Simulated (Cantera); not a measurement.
Input: 1 mol SiC, 0.027 mol H2O, 1.7 mol H2, 1.3 mol NH3, at 1 atm.

Cantera equilibrium calculation (NASA polynomials, part measured and part estimated; ideal gas, pure solids and liquids). Candidate condensed phases: C, C6H6, C7H8, C8H18, H2O, Si, SiC, SiO2, Si2N2O, Si3N4; 151 gas species. Mutual solubility and eutectic melting of coexisting phases are not modelled. The tables' values for SiN are old estimates; treat these amounts as uncertain. Gases not in the tables: Si2H6 and higher silanes. Rates play no part.

x: gas mole fraction; n: condensed amount in mol.

```csv
T (K),x H2,x CH4,x N2,x H,n C(graphite),n SiC(s),n Si2N2O(s),n Si3N4(s),n Si(l)
923,0.835,0.165,1.49e-7,[?],0.469,0.0115,0.0270,0.311,0
1023,0.934,0.0663,4.27e-6,[?],0.760,0.0115,0.0270,0.311,0
1123,0.972,0.0281,6.70e-5,[?],0.888,0.0119,0.0270,0.311,0
1223,0.986,0.0131,0.000666,[?],0.937,0.0151,0.0270,0.310,0
1323,0.989,0.00673,0.00464,[?],0.938,0.0371,0.0270,0.303,0
1423,0.972,0.00364,0.0244,[?],0.836,0.149,0.0270,0.266,0
1523,0.895,0.00187,0.103,[?],0.347,0.644,0.0267,0.101,0
1623,0.851,0.00109,0.145,[?],0.0308,0.956,0.0221,0,0
1723,0.848,0.000420,0.147,[?],0,0.978,0.0108,0,0
1823,0.847,0.000128,0.147,[?],0,0.980,0.00905,0,0
1923,0.845,4.23e-5,0.148,[?],0,0.984,0.00369,0,0
2023,0.842,2.64e-5,0.149,[?],0,0.985,0,0,0
2123,0.841,2.26e-5,0.149,[?],0,0.984,0,0,0
2223,0.837,2.05e-5,0.148,[?],0,0.981,0,0,0.000505
```

**Question.** What belongs in the gaps?

**Answer.** 
- 923, x H: 2.22e-10
- 1023, x H: 3.97e-9
- 1123, x H: 4.17e-8
- 1223, x H: 2.97e-7
- 1323, x H: 1.57e-6
- 1423, x H: 6.50e-6
- 1523, x H: 2.17e-5
- 1623, x H: 6.34e-5
- 1723, x H: 0.000167
- 1823, x H: 0.000396
- 1923, x H: 0.000860
- 2023, x H: 0.00173
- 2123, x H: 0.00327
- 2223, x H: 0.00582
